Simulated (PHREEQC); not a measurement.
Part of a PHREEQC output (ion-association model, phreeqc.dat) (species under 1e-09 mol/kgw left out):

```
Initial solution 1.

-----------------------------Solution composition------------------------------

	Elements           Molality       Moles

	S(6)              3.060e-01   3.060e-01
	Zn                2.900e-01   2.900e-01

----------------------------Description of solution----------------------------

                                       pH  =   2.470      Charge balance
                                       pe  =   4.000
    Specific Conductance (µS/cm,  79°C)  = 38036
                        Density (g/cm³)  =   1.01788
                               Volume (L)  =   1.02997
                        Activity of water  =   0.993
                 Ionic strength (mol/kgw)  =   5.556e-01
                       Mass of water (kg)  =   1.000e+00
                 Total alkalinity (eq/kg)  =  -3.200e-02
                       Temperature (°C)  =  79.00
                  Electrical balance (eq)  =  -2.143e-13
 Percent error, 100*(Cat-|An|)/(Cat+|An|)  =  -0.00
                               Iterations  =  13
                                  Total H  = 1.110444e+02
                                  Total O  = 5.673022e+01

----------------------------Distribution of species----------------------------

                                               Log       Log       Log    mole V
   Species          Molality    Activity  Molality  Activity     Gamma  cm³/mol

   H+              4.575e-03   3.391e-03    -2.340    -2.470    -0.130      0.00
   H2O             5.551e+01   9.930e-01     1.744    -0.003     0.000     18.53
S(6)          3.060e-01
   ZnSO4           1.084e-01   1.232e-01    -0.965    -0.909     0.056     16.84
   SO4-2           8.821e-02   1.484e-02    -1.054    -1.829    -0.774     19.60
   Zn(SO4)2-2      4.099e-02   1.045e-02    -1.387    -1.981    -0.593     14.16
   HSO4-           2.743e-02   1.949e-02    -1.562    -1.710    -0.148     42.32
Zn            2.900e-01
   Zn+2            1.406e-01   2.490e-02    -0.852    -1.604    -0.752    -26.31
   ZnSO4           1.084e-01   1.232e-01    -0.965    -0.909     0.056     16.84
   Zn(SO4)2-2      4.099e-02   1.045e-02    -1.387    -1.981    -0.593     14.16
   ZnOH+           3.608e-07   2.564e-07    -6.443    -6.591    -0.148     (0)

------------------------------Saturation indices-------------------------------

  Phase               SI** log IAP   log K(352 K,   1 atm)

  H2(g)           -13.16    -16.29   -3.13  H2
  H2O(g)           -0.35     -0.00    0.35  H2O
  O2(g)           -41.95    -45.06   -3.10  O2
  Zn(OH)2(e)       -8.17      3.33   11.50  Zn(OH)2

**For a gas, SI = log10(fugacity). Fugacity = pressure * phi / 1 atm.
  For ideal gases, phi = 1.
```

What share of the Zn does its main species hold, and what mean charge does dissolved Zn carry?

Zn+2 holds 48 % of the Zn; over all its species the charge per Zn is 0.69.

This is a speciation only: nothing precipitates in the calculation. At this temperature some constants are extrapolated from 25 °C, and those without enthalpy data are left unchanged. Rows of some solids may be left out of the saturation table. The pe isn't typed and stays at its default of 4, so the indices of metals, sulfur and redox gases mean little. The printed conductance leaves out ions that have no diffusion coefficient in the database. Solids whose constants lack an enthalpy keep their 25 °C log K in the table.
